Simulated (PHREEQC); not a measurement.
A made-up water analysis in mg/L, 77 °C, pH 4.17, pe 10.7:

```csv
constituent,mg/L
Na,131
K,33.7
Ca,31.8
Mg,1.25
Cl,25.7
S(6) as SO4,407
Al,6.12
```

Valence states are taken as typed.

Equilibrium calculation in PHREEQC: ion-association model, phreeqc.dat.

Give the saturation index SI = log(IAP/K) of Gypsum (CaSO4:2H2O), Al(OH)3(a) (Al(OH)3), Gibbsite (Al(OH)3), before anything precipitates. Which could form?

Gypsum -1.36; Al(OH)3(a) -0.60; Gibbsite +1.69. Supersaturated: Gibbsite. (pH 4.17.)

Constants without temperature data keep their 25 °C values here.
